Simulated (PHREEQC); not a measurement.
Part of a PHREEQC output (ion-association model, wateq4f.dat) (species under 1e-09 mol/kgw left out):

```
Initial solution 1.

-----------------------------Solution composition------------------------------

	Elements           Molality       Moles

	Cl                1.320e-04   1.320e-04
	F                 8.200e-04   8.200e-04
	Fe(2)             2.200e-03   2.200e-03
	Na                8.200e-04   8.200e-04
	S(6)              2.200e-03   2.200e-03
	Zn                6.600e-05   6.600e-05

----------------------------Description of solution----------------------------

                                       pH  =   6.329      Charge balance
                                       pe  =   4.000
                        Activity of water  =   1.000
                 Ionic strength (mol/kgw)  =   8.538e-03
                       Mass of water (kg)  =   1.000e+00
                 Total alkalinity (eq/kg)  =   7.830e-16
                       Temperature (°C)  =  25.00
                  Electrical balance (eq)  =   4.797e-15
 Percent error, 100*(Cat-|An|)/(Cat+|An|)  =   0.00
                               Iterations  =   4
                                  Total H  = 1.110124e+02
                                  Total O  = 5.551502e+01

----------------------------Distribution of species----------------------------

                                               Log       Log       Log    mole V
   Species          Molality    Activity  Molality  Activity     Gamma  cm³/mol

   H+              5.110e-07   4.692e-07    -6.292    -6.329    -0.037      0.00
   OH-             2.353e-08   2.133e-08    -7.628    -7.671    -0.043     (0)
   H2O             5.551e+01   9.999e-01     1.744    -0.000     0.000     18.07
Cl            1.320e-04
   Cl-             1.317e-04   1.195e-04    -3.880    -3.923    -0.042     (0)
   FeCl+           2.371e-07   2.157e-07    -6.625    -6.666    -0.041     (0)
   ZnCl+           1.325e-08   1.203e-08    -7.878    -7.920    -0.042     (0)
F             8.200e-04
   F-              8.082e-04   7.327e-04    -3.092    -3.135    -0.043     (0)
   FeF+            1.055e-05   9.584e-06    -4.977    -5.018    -0.042     (0)
   HF              5.146e-07   5.156e-07    -6.289    -6.288     0.001     (0)
   ZnF+            4.262e-07   3.871e-07    -6.370    -6.412    -0.042     (0)
   NaF             3.115e-07   3.122e-07    -6.506    -6.506     0.001     (0)
   HF2-            1.599e-09   1.449e-09    -8.796    -8.839    -0.043     (0)
Fe(2)         2.200e-03
   Fe+2            1.889e-03   1.308e-03    -2.724    -2.883    -0.159     (0)
   FeSO4           2.997e-04   3.003e-04    -3.523    -3.522     0.001     (0)
   FeF+            1.055e-05   9.584e-06    -4.977    -5.018    -0.042     (0)
   FeOH+           9.686e-07   8.815e-07    -6.014    -6.055    -0.041     (0)
   FeCl+           2.371e-07   2.157e-07    -6.625    -6.666    -0.041     (0)
   FeHSO4+         1.020e-09   9.262e-10    -8.991    -9.033    -0.042     (0)
Na            8.200e-04
   Na+             8.144e-04   7.404e-04    -3.089    -3.131    -0.041     (0)
   NaSO4-          5.259e-06   4.790e-06    -5.279    -5.320    -0.040     (0)
   NaF             3.115e-07   3.122e-07    -6.506    -6.506     0.001     (0)
S(6)          2.200e-03
   SO4-2           1.883e-03   1.291e-03    -2.725    -2.889    -0.164     (0)
   FeSO4           2.997e-04   3.003e-04    -3.523    -3.522     0.001     (0)
   ZnSO4           1.130e-05   1.132e-05    -4.947    -4.946     0.001     (0)
   NaSO4-          5.259e-06   4.790e-06    -5.279    -5.320    -0.040     (0)
   Zn(SO4)2-2      1.746e-07   1.188e-07    -6.758    -6.925    -0.167     (0)
   HSO4-           6.479e-08   5.889e-08    -7.188    -7.230    -0.041     (0)
   FeHSO4+         1.020e-09   9.262e-10    -8.991    -9.033    -0.042     (0)
Zn            6.600e-05
   Zn+2            5.399e-05   3.740e-05    -4.268    -4.427    -0.159     (0)
   ZnSO4           1.130e-05   1.132e-05    -4.947    -4.946     0.001     (0)
   ZnF+            4.262e-07   3.871e-07    -6.370    -6.412    -0.042     (0)
   Zn(SO4)2-2      1.746e-07   1.188e-07    -6.758    -6.925    -0.167     (0)
   ZnOH+           9.622e-08   8.738e-08    -7.017    -7.059    -0.042     (0)
   ZnCl+           1.325e-08   1.203e-08    -7.878    -7.920    -0.042     (0)
   Zn(OH)2         2.134e-09   2.138e-09    -8.671    -8.670     0.001     (0)

------------------------------Saturation indices-------------------------------

  Phase               SI** log IAP   log K(298 K,   1 atm)

  Bianchite        -5.55     -7.32   -1.76  ZnSO4:6H2O
  Goslarite        -5.36     -7.32   -1.96  ZnSO4:7H2O
  H2(g)           -20.66    -23.81   -3.15  H2
  H2O(g)           -1.51     -0.00    1.51  H2O
  Halite           -8.64     -7.05    1.58  NaCl
  Melanterite      -3.56     -5.77   -2.21  FeSO4:7H2O
  Mirabilite       -8.04     -9.15   -1.11  Na2SO4:10H2O
  O2(g)           -41.87    -44.77   -2.89  O2
  Thenardite       -8.97     -9.15   -0.18  Na2SO4
  Zincite(c)       -2.91      8.23   11.14  ZnO
  Zincosite       -10.33     -7.32    3.01  ZnSO4
  Zn(OH)2-a        -4.22      8.23   12.45  Zn(OH)2
  Zn(OH)2-b        -3.52      8.23   11.75  Zn(OH)2
  Zn(OH)2-c        -3.97      8.23   12.20  Zn(OH)2
  Zn(OH)2-e        -3.27      8.23   11.50  Zn(OH)2
  Zn(OH)2-g        -3.48      8.23   11.71  Zn(OH)2
  Zn2(OH)2SO4      -6.59      0.91    7.50  Zn2(OH)2SO4
  Zn2(OH)3Cl       -8.99      6.21   15.20  Zn2(OH)3Cl
  Zn3O(SO4)2      -25.42     -6.40   19.02  ZnO:2ZnSO4
  Zn4(OH)6SO4     -11.03     17.37   28.40  Zn4(OH)6SO4
  Zn5(OH)8Cl2     -17.85     20.65   38.50  Zn5(OH)8Cl2
  ZnCl2           -19.30    -12.27    7.03  ZnCl2
  ZnF2             -9.18    -10.70   -1.52  ZnF2
  ZnMetal         -38.18    -12.43   25.76  Zn
  ZnO(a)           -3.08      8.23   11.31  ZnO
  ZnSO4:H2O        -6.75     -7.32   -0.57  ZnSO4:H2O

**For a gas, SI = log10(fugacity). Fugacity = pressure * phi / 1 atm.
  For ideal gases, phi = 1.
```

What share of the F does its main species hold, and what mean charge does dissolved F carry?

F- holds 99 % of the F; over all its species the charge per F is -0.97.

Precipitation was switched off in this run. Fluoro complexes past AlF4- and FeF3 are missing from the database. Rows of some solids may be left out of the saturation table. The pe isn't typed and stays at its default of 4, so the indices of metals, sulfur and redox gases mean little.
